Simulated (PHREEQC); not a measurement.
A PHREEQC input (ion-association model, wateq4f.dat):

```
SOLUTION 1
  temp 25
  units mg/L
  pH 6.96
  pe 10.1
  Na 0.787
  K 0.0134
  Ca 1.27
  Mg 0.67
  Cl 1.58
  S(6) 3.26 as SO4
  Alkalinity 2.4 as HCO3
  Zn 0.0283
  O(0) 0.0174
  Ba 0.00778
  Sr 0.019
END
USE solution 1
EQUILIBRUM_PHASES 1
  Celestite 0 0
  Quartz 0 0.5
  CO2(g) -3.4 10
END
```

The run finishes with these warnings:
```
WARNING: Unknown input, no keyword has been specified.
WARNING: 	  Celestite 0 0
WARNING: 	  Quartz 0 0.5
WARNING: 	  CO2(g) -3.4 10
```

Its last state differs from that of the intended input:

```
quantity                 as run  intended
----------------------  -------  --------
pH                         6.96      6.81
CO2 (mol/kgw)           9.51e-6   1.36e-5
CO3-2 (mol/kgw)         1.77e-8   1.24e-8
ZnOH+ (mol/kgw)         4.00e-9   2.82e-9
ZnCO3 (mol/kgw)         1.29e-9  9.12e-10
SI of Zincite(c) (ZnO)    -3.63     -3.93
```

The fault: the keyword misspelt. The line should read `EQUILIBRIUM_PHASES 1` where the input has `EQUILIBRUM_PHASES 1`.
